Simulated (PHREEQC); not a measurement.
Consider water at 30 °C with 0.23 mol SrCl2 and 0.033 mol Na2SO4 per kg of water. Closed to the air; pH follows from the charge balance.

All values are PHREEQC results (Pitzer model, pitzer.dat), not measurements.

```
Quantity                    Result
-------------------  -------------
ionic strength       0.789 mol/kgw
activity of water            0.988
density                1.031 g/cm³
osmotic coefficient          0.844
```

| species | molality | activity | log γ |
|---|---|---|---|
| Cl- | 0.460 | 0.285 | -0.208 |
| Sr+2 | 0.230 | 0.0518 | -0.647 |
| Na+ | 0.0660 | 0.0469 | -0.149 |
| SO4-2 | 0.0330 | 0.00186 | -1.249 |
| OH- | 2.58e-7 | 1.03e-7 | -0.400 |
| H+ | 1.89e-7 | 1.41e-7 | -0.125 |
| HSO4- | 6.93e-8 | 2.88e-8 | -0.382 |

Precipitation was switched off in this run. The solution is supersaturated, for example in Celestite, so a real one may precipitate; this is no full list. Complexes and solids missing from the database can't appear.
